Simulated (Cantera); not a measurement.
An adiabatic, constant-volume homogeneous reactor starts with C₂H₄ : O₂ : N₂ = 1 : 4 : 12.8 (molar parts), at 1048 K and 1.00 bar. Integrator tolerance rtol = 1e-08.

Computed with Cantera and GRI-Mech 3.0 (53 species, 325 reactions). GRI-Mech 3.0 was tuned for natural gas; its chemistry of ethylene as a main component is partial and can be far from experiment.

**Question.** What does this change do: O2 4 to 2.5 parts?

**Answer.** 
```tsv
quantity	before	after
time of steepest temperature rise	29.2 ms	59.9 ms
temperature at 4.00 s	2817 K	2779 K
equilibrium temperature	2817 K	2779 K
x(C₂H₄) at 4.00 s	<1e-12 (gas-phase equilibrium <1e-12)	<1e-12 (gas-phase equilibrium <1e-12)
x(O₂) at 4.00 s	0.0562 (gas-phase equilibrium 0.0562)	0.00523 (gas-phase equilibrium 0.00523)
x(H) at 4.00 s	0.00389 (gas-phase equilibrium 0.00389)	0.00575 (gas-phase equilibrium 0.00575)
x(CH₂CO) at 4.00 s	<1e-12 (gas-phase equilibrium <1e-12)	<1e-12 (gas-phase equilibrium <1e-12)
x(NO₂) at 4.00 s	1.04e-5 (gas-phase equilibrium 1.04e-5)	9.91e-7 (gas-phase equilibrium 9.91e-7)
x(NO) at 4.00 s	0.0183 (gas-phase equilibrium 0.0183)	0.00551 (gas-phase equilibrium 0.00551)
x(CO₂) at 4.00 s	0.0769 (gas-phase equilibrium 0.0769)	0.0542 (gas-phase equilibrium 0.0542)
```
